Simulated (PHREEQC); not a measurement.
PHREEQC input (ion-association model, wateq4f.dat):

```
SOLUTION_MASTER_SPECIES
  An  An-  0  An  62.0  # stands for a non-complexing anion
SOLUTION_SPECIES
  An- = An-
    -log_k 0
    -gamma 3.0 0
PHASES
  Fix_H+
    H+ = H+
    -log_k 0
SOLUTION 1
  temp 25
  units mmol/kgw
  pH 7 charge
  Cl 0.022
  Cd 0.011
  S(6) 0.25
  Cu(2) 0.25
  Na 50
  An 50
END
SELECTED_OUTPUT 1
  -reset false
  -pH true
  -pe true
  -ionic_strength true
  -water true
  -totals Cd Cl Cu Na S Cu(1) Cu(2) S(-2) S(6)
  -molalities Hfo_wOH Hfo_wOH2+ Hfo_wO- Hfo_sOH Hfo_sOH2+ Hfo_sO- Hfo_sOCu+ Hfo_wOCu+ Hfo_sOCd+ Hfo_wOCd+
    Hfo_wSO4- Hfo_wOHSO4-2
  -saturation_indices Cu(OH)2 Brochantite Antlerite Atacamite Cd(OH)2 CdOHCl Halite Mirabilite Chalcanthite
USER_PUNCH 1
  -headings sigma psi
  10 PUNCH EDL("sigma", "Hfo"), EDL("psi", "Hfo")
PRINT
  -reset false
USE solution 1
SURFACE 1
  Hfo_wOH 0.000202247 600 0.09
  Hfo_sOH 5.05618e-06
EQUILIBRIUM_PHASES 1
  Fix_H+ -4 HAn 10
    -force_equality true
  O2(g) -0.68 10
END
# ... the last block is repeated for the other 16 points of pH, with NaOH or the acid as the point needs
```

Selected output (columns that matter, 10 of 17 rows; pH added in front):

```
pH	mu	Cd	Cu	Na	S	si_Cu(OH)2	si_Brochantite	si_Antlerite	si_Atacamite	si_Cd(OH)2	si_CdOHCl	si_Halite	si_Mirabilite	si_Chalcanthite
4	0.051053	1.1e-05	0.00024811	0.05	0.00017573	-4.5688	-11.201	-8.2219	-7.9455	-10.959	-9.5771	-7.7168	-5.8129	-5.438
4.75	0.050928	1.0999e-05	0.00023702	0.05	0.00018448	-3.0887	-6.757	-5.2583	-5.7352	-9.4592	-8.827	-7.7167	-5.7894	-5.4346
5.5	0.050733	1.0997e-05	0.00016983	0.050011	0.00020042	-1.7347	-2.8031	-2.6584	-3.777	-7.9592	-8.0768	-7.7163	-5.7511	-5.5427
5.88	0.050708	1.0996e-05	0.00013299	0.050094	0.00020507	-1.0851	-0.9543	-1.4591	-2.8579	-7.1993	-7.6969	-7.7155	-5.7391	-5.6426
6.62	0.05067	1.0992e-05	0.00010461	0.050184	0.00020928	0.1967	2.7026	0.916	-1.0342	-5.7195	-6.9571	-7.7147	-5.7278	-5.8311
7.38	0.050636	1.0959e-05	0.0001088	0.050344	0.00022005	0.978	4.331	1.763	-0.2314	-4.2014	-6.1989	-7.7132	-5.7021	-6.5468
8.12	0.050694	1.0336e-05	0.0001329	0.050449	0.00024281	1.1626	3.6322	0.8795	-0.6023	-2.7496	-5.4871	-7.7124	-5.6576	-7.7994
8.5	0.050714	8.4514e-06	0.00014338	0.050479	0.00024815	1.2	3.0312	0.2412	-0.9074	-2.0809	-5.1984	-7.7122	-5.6477	-8.5126
9.25	0.050739	1.5243e-06	0.00015915	0.050532	0.00024992	1.2467	1.7209	-1.1158	-1.564	-1.3549	-5.2222	-7.7116	-5.6437	-9.9628
10	0.050846	9.7e-08	0.00016662	0.050649	0.00025	1.2665	0.3	-2.5565	-2.2745	-1.233	-5.8504	-7.7107	-5.642	-11.443
```

Along this series the solution becomes supersaturated in solids that the run did not let form, among them Cu(OH)2, Brochantite, Antlerite. Complexes and solids missing from the database can't appear. The database's constant for dissolved Cu(OH)2 is higher than later reviews accept.
